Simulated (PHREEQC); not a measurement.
PHREEQC input (ion-association model, phreeqc.dat):

```
SOLUTION 1
  temp 25
  units mol/kgw
  pH 7 charge
  F 0.08864
  N(-3) 0.00082
END
```

Output (species under 1e-12 mol/kgw left out):

```
Initial solution 1.

-----------------------------Solution composition------------------------------

	Elements           Molality       Moles

	F                 8.864e-02   8.864e-02
	N(-3)             8.200e-04   8.200e-04

----------------------------Description of solution----------------------------

                                       pH  =   2.105      Charge balance
                                       pe  =   4.000
    Specific Conductance (µS/cm,  25°C)  = 3231
                        Density (g/cm³)  =   0.99781
                               Volume (L)  =   1.00398
                        Activity of water  =   0.998
                 Ionic strength (mol/kgw)  =   9.408e-03
                       Mass of water (kg)  =   1.000e+00
                 Total alkalinity (eq/kg)  =  -8.782e-02
                       Temperature (°C)  =  25.00
                  Electrical balance (eq)  =  -2.758e-11
 Percent error, 100*(Cat-|An|)/(Cat+|An|)  =  -0.00
                               Iterations  =   8
                                  Total H  = 1.111035e+02
                                  Total O  = 5.550622e+01

----------------------------Distribution of species----------------------------

                                               Log       Log       Log    mole V
   Species          Molality    Activity  Molality  Activity     Gamma  cm³/mol

   H+              8.588e-03   7.860e-03    -2.066    -2.105    -0.038      0.00
   OH-             1.424e-12   1.286e-12   -11.846   -11.891    -0.045     -4.04
   H2O             5.551e+01   9.984e-01     1.744    -0.001     0.000     18.07
F             8.864e-02
   HF              7.708e-02   7.725e-02    -1.113    -1.112     0.001     12.50
   F-              7.260e-03   6.553e-03    -2.139    -2.184    -0.045     -1.25
   HF2-            2.148e-03   1.942e-03    -2.668    -2.712    -0.044     22.12
N(-3)         8.200e-04
   NH4+            8.200e-04   7.379e-04    -3.086    -3.132    -0.046     18.02
   NH3             5.338e-11   5.350e-11   -10.273   -10.272     0.001     24.42

------------------------------Saturation indices-------------------------------

  Phase               SI** log IAP   log K(298 K,   1 atm)

  H2(g)           -12.26    -15.36   -3.10  H2
  H2O(g)           -1.50     -0.00    1.50  H2O
  NH3(g)          -12.07    -10.27    1.80  NH3
  O2(g)           -58.77    -61.66   -2.89  O2

**For a gas, SI = log10(fugacity). Fugacity = pressure * phi / 1 atm.
  For ideal gases, phi = 1.
```

This is a speciation only: nothing precipitates in the calculation. Rows of some solids may be left out of the saturation table. The pe isn't typed and stays at its default of 4, so the indices of metals, sulfur and redox gases mean little. The printed conductance leaves out ions that have no diffusion coefficient in the database.
